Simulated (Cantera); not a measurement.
Charge: 1 mol Si, 0.038 mol CO2, 270 mol N2.

Cantera equilibrium calculation (NASA polynomials, part measured and part estimated; ideal gas, pure solids and liquids). Candidate condensed phases: C, Si, SiC, SiO2, Si2N2O, Si3N4; 34 gas species. N2 is the only nitrogen source here; it is nearly inert below about 1500 K, so the nitride shown seldom forms there in practice. Mutual solubility and eutectic melting of coexisting phases are not modelled. Equilibrium is a limit: real reactors are often held back by kinetics, nucleation or transport.

Stable condensed phases, one row left out:

```
T in K \ P in Pa
            0.10       1      10     100    1000   10000  100000 1000000
   2198        A       A       A       A       A       A       B       C
   2123        A       A       A       A       A       B       D       C
   2048        A       A       A       A       A       E       C       C
   1973        A       A       A       A       A       E       C       F
   1898        A       A       A       A       E       D       C       F
   1823        A       A       A       G       E       C       F       F
   1748        A       A       A       E       D       C       F       F
   1598        A       G       E       D       C       F       F       H
   1523        G       E       D       D       F       F       H       H
   1448        E       E       D       F       F       F       H       H
   1373        E       D       F       F       F       H       H       H
```

A: gas only; B: Si; C: Si3N4; D: SiC + Si3N4; E: Si + SiC; F: Si2N2O + Si3N4; G: SiC; H: C + Si2N2O + Si3N4.

Q: Give the row for 1673 K.

A: 0.10: gas only; 1: gas only; 10: SiC; 100: SiC + Si3N4; 1000: Si3N4; 10000: Si2N2O + Si3N4; 100000: Si2N2O + Si3N4; 1000000: Si2N2O + Si3N4.
